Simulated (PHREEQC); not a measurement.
HCl is added in steps, without added water, to 1 kg of water holding 140 mmol/kgw CsOH, 0.25 mmol/kgw CO2 and 59 mmol/kgw K3PO4, at 25 °C. Oxygen is held at 0.21 atm. The system is closed to CO2. Nothing may precipitate in this run.

Base run: PHREEQC, ion-association model, wateq4f.dat. Each further column changes one thing. The table gives HCO3- (mol/kgw).

```csv
HCl added (mol),base,Debye-Hückel limiting law,all activity coefficients set to 1,metal-ligand complexes left out,Davies equation for every ion
0,1.96e-7,7.26e-8,3.54e-7,1.96e-7,1.99e-7
0.02625,2.39e-7,8.94e-8,4.24e-7,2.40e-7,2.43e-7
0.0525,3.07e-7,1.16e-7,5.26e-7,3.08e-7,3.11e-7
0.0875,4.85e-7,1.92e-7,7.58e-7,4.88e-7,4.86e-7
0.1138,8.16e-7,3.71e-7,1.09e-6,8.25e-7,7.97e-7
0.14,1.81e-6,1.60e-6,1.80e-6,1.87e-6,1.68e-6
0.1663,5.56e-6,9.59e-6,3.84e-6,5.86e-6,4.89e-6
0.1925,3.95e-5,6.62e-5,2.30e-5,4.18e-5,3.53e-5
0.2275,0.000195,0.000162,0.000212,0.000198,0.000199
0.2537,5.23e-5,3.11e-5,7.17e-5,5.56e-5,5.55e-5
0.28,4.06e-8,4.99e-8,3.25e-8,4.06e-8,4.11e-8
```

H3PO4, which wateq4f.dat lacks, is added to it with the constant of phreeqc.dat.
